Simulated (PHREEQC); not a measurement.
## Brackish or sea water (model solution)

A made-up water analysis in mmol/kgw, 25 °C, pH 7.98, pe 9.4: Na 356; K 8.18; Ca 6.67; Mg 65.2; Cl 428; S(6) 35.1; Alkalinity (meq/kgw) 0.0502; Ni 0.282; Ba 0.02; Cd 0.483.

Cl is adjusted to close the charge balance.
Valence states are taken as typed.

Model: ion-association model, wateq4f.dat, run in PHREEQC.

Each row changes one thing in this solution. Precipitation was switched off in this run.

```
case                                         ionic strength (mol/kgw)  Mg+2 (mol/kgw)  SO4-2 (mol/kgw)  MgSO4 (mol/kgw)  NaSO4- (mol/kgw)  Ca+2 (mol/kgw)  SI of Otavite (CdCO3)  SI of Gypsum (CaSO4:2H2O)
-------------------------------------------  ------------------------  --------------  ---------------  ---------------  ----------------  --------------  ---------------------  -------------------------
as made                                                         0.556          0.0543           0.0170           0.0109           0.00607         0.00580                  -0.61                      -0.74
Ca from 6.67 to 20 mmol/kgw                                     0.593          0.0549           0.0165           0.0103           0.00574          0.0175                  -0.65                      -0.29
pH from 7.98 to 8.28 at the same alkalinity                     0.556          0.0543           0.0170           0.0109           0.00607         0.00580                  -0.79                      -0.74
Mg from 65.2 to 196 mmol/kgw                                    0.923           0.177           0.0120           0.0189           0.00365         0.00620                  -1.22                      -0.97
```

The ionic strength passes 0.7 mol/kgw, the rough limit of the ion-association models, in Mg from 65.2 to 196 mmol/kgw. Complexes and solids missing from the database can't appear. Some of these states are supersaturated (in Barite, Ni(OH)2, for instance).
